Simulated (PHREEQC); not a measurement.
PHREEQC input (ion-association model, wateq4f.dat):

```
SOLUTION 1
  temp 20
  units mmol/kgw
  pH 7 charge
  K 6
  Cl 1.1
  Rb 1.1
  C(4) 1 CO2(g) -1
END
```

Output (species under 1e-10 mol/kgw left out):

```
Initial solution 1.

-----------------------------Solution composition------------------------------

	Elements           Molality       Moles

	C(4)              9.911e-03   9.911e-03  Equilibrium with CO2(g)
	Cl                1.100e-03   1.100e-03
	K                 6.000e-03   6.000e-03
	Rb                1.100e-03   1.100e-03

----------------------------Description of solution----------------------------

                                       pH  =   6.530      Charge balance
                                       pe  =   4.000
                        Activity of water  =   1.000
                 Ionic strength (mol/kgw)  =   7.101e-03
                       Mass of water (kg)  =   1.000e+00
                 Total alkalinity (eq/kg)  =   6.000e-03
                       Total CO2 (mol/kg)  =   9.911e-03
                       Temperature (°C)  =  20.00
                  Electrical balance (eq)  =  -4.629e-14
 Percent error, 100*(Cat-|An|)/(Cat+|An|)  =  -0.00
                               Iterations  =   6
                                  Total H  = 1.110184e+02
                                  Total O  = 5.553204e+01

----------------------------Distribution of species----------------------------

                                               Log       Log       Log    mole V
   Species          Molality    Activity  Molality  Activity     Gamma  cm³/mol

   H+              3.194e-07   2.953e-07    -6.496    -6.530    -0.034      0.00
   OH-             2.514e-08   2.299e-08    -7.600    -7.639    -0.039     (0)
   H2O             5.551e+01   9.997e-01     1.744    -0.000     0.000     18.05
C(4)          9.911e-03
   HCO3-           5.998e-03   5.507e-03    -2.222    -2.259    -0.037     (0)
   CO2             3.912e-03   3.919e-03    -2.408    -2.407     0.001     (0)
   CO3-2           1.105e-06   7.855e-07    -5.956    -6.105    -0.148     (0)
Cl            1.100e-03
   Cl-             1.100e-03   1.006e-03    -2.959    -2.997    -0.039     (0)
K             6.000e-03
   K+              6.000e-03   5.488e-03    -2.222    -2.261    -0.039     (0)
Rb            1.100e-03
   Rb+             1.100e-03   1.007e-03    -2.959    -2.997    -0.038     (0)

------------------------------Saturation indices-------------------------------

  Phase               SI** log IAP   log K(293 K,   1 atm)

  CO2(g)           -1.00     -2.41   -1.41  CO2
  H2(g)           -21.06    -24.19   -3.13  H2
  H2O(g)           -1.64     -0.00    1.64  H2O
  O2(g)           -42.79    -45.65   -2.85  O2

**For a gas, SI = log10(fugacity). Fugacity = pressure * phi / 1 atm.
  For ideal gases, phi = 1.
```

Precipitation was switched off in this run. Species that the database lacks are ignored. Rows of some solids may be left out of the saturation table. The pe isn't typed and stays at its default of 4, so the indices of metals, sulfur and redox gases mean little.
